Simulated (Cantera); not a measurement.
Mixture: 13.4 % CH3OH, 18.2 % O2, 68.5 % N2, equivalence ratio 1.1, at 950000 Pa, adiabatic and at constant pressure. Ignition delay is the time to a rise of 400 K.

Computed with Cantera and GRI-Mech 3.0 (53 species, 325 reactions). GRI-Mech 3.0 was tuned for natural gas; its chemistry of methanol as a main component is partial and can be far from experiment.

**Question.** At T0 = 1575 K, what is the delay, and which 8 reactions control it most (d ln τ / d ln k, from doubling and halving each rate constant)?

**Answer.** The delay is 15.8 µs.
| reaction | d ln τ / d ln k | faster rate |
|---|---|---|
| 2 OH (+M) <=> H2O2 (+M) | -0.27 | shortens it |
| CH2O + HO2 <=> H2O2 + HCO | -0.23 | shortens it |
| CH3 + OH (+M) <=> CH3OH (+M) | -0.19 | shortens it |
| CH2(S) + H2O (+M) <=> CH3OH (+M) | -0.16 | shortens it |
| CH3OH + OH <=> CH3O + H2O | -0.13 | shortens it |
| H + O2 <=> O + OH | -0.11 | shortens it |
| H2O2 + OH <=> H2O + HO2 | 0.10 | lengthens it |
| CH3OH + H <=> CH2OH + H2 | 0.06 | lengthens it |
